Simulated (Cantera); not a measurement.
An isothermal, constant-pressure homogeneous reactor starts with C₂H₄ : O₂ : N₂ = 0.0027 : 0.0041 : 1 (molar parts), at 1475 K and 5.00 bar.

Cantera simulation using GRI-Mech 3.0 (53 species, 325 reactions); the numbers are that mechanism's predictions, not measurements. GRI-Mech 3.0 was tuned for natural gas; its chemistry of ethylene as a main component is partial and can be far from experiment.

x: mole fraction; the columns are a selection and need not sum to one.

```json
[
 {"t (s)": "2.00e-6", "x C₂H₄": "0.00268", "x O₂": "0.00407", "x CH₃": "1.86e-11", "x C₂H₂": "6.58e-8", "x NO₂": "<1e-12", "x CH₂O": "1.69e-11", "x OH": "1.88e-11"},
 {"t (s)": "1.20e-5", "x C₂H₄": "0.00268", "x O₂": "0.00407", "x CH₃": "1.27e-9", "x C₂H₂": "3.97e-7", "x NO₂": "<1e-12", "x CH₂O": "4.92e-10", "x OH": "5.42e-10"},
 {"t (s)": "7.19e-5", "x C₂H₄": "0.00266", "x O₂": "0.00406", "x CH₃": "3.10e-6", "x C₂H₂": "9.19e-6", "x NO₂": "<1e-12", "x CH₂O": "1.12e-6", "x OH": "8.70e-7"},
 {"t (s)": "0.000431", "x C₂H₄": "0.000153", "x O₂": "0.00117", "x CH₃": "2.26e-5", "x C₂H₂": "0.000660", "x NO₂": "7.12e-10", "x CH₂O": "6.97e-6", "x OH": "5.16e-6"},
 {"t (s)": "0.00258", "x C₂H₄": "2.77e-5", "x O₂": "0.000368", "x CH₃": "7.82e-6", "x C₂H₂": "0.000449", "x NO₂": "5.83e-10", "x CH₂O": "1.56e-6", "x OH": "4.69e-7"},
 {"t (s)": "0.0155", "x C₂H₄": "[?]", "x O₂": "[?]", "x CH₃": "[?]", "x C₂H₂": "[?]", "x NO₂": "1.79e-10", "x CH₂O": "[?]", "x OH": "[?]"},
 {"t (s)": "0.0928", "x C₂H₄": "[?]", "x O₂": "[?]", "x CH₃": "[?]", "x C₂H₂": "0.000334", "x NO₂": "2.74e-11", "x CH₂O": "[?]", "x OH": "[?]"},
 {"t (s)": "0.557", "x C₂H₄": "1.39e-6", "x O₂": "3.94e-7", "x CH₃": "5.00e-7", "x C₂H₂": "0.000325", "x NO₂": "<1e-12", "x CH₂O": "1.08e-8", "x OH": "9.01e-9"},
 {"t (s)": "3.34", "x C₂H₄": "1.51e-6", "x O₂": "<1e-12", "x CH₃": "3.99e-7", "x C₂H₂": "0.000320", "x NO₂": "<1e-12", "x CH₂O": "7.25e-9", "x OH": "7.50e-9"},
 {"t (s)": "20.0", "x C₂H₄": "1.34e-6", "x O₂": "<1e-12", "x CH₃": "2.79e-7", "x C₂H₂": "0.000267", "x NO₂": "<1e-12", "x CH₂O": "4.59e-9", "x OH": "6.76e-9"}
]
```

Q: Fill in the missing entries.

A: 
- 0.0155, x C₂H₄: 8.75e-6
- 0.0155, x O₂: 0.000103
- 0.0155, x CH₃: 2.81e-6
- 0.0155, x C₂H₂: 0.000365
- 0.0155, x CH₂O: 3.55e-7
- 0.0155, x OH: 7.90e-8
- 0.0928, x C₂H₄: 2.12e-6
- 0.0928, x O₂: 1.82e-5
- 0.0928, x CH₃: 9.11e-7
- 0.0928, x CH₂O: 6.16e-8
- 0.0928, x OH: 1.80e-8
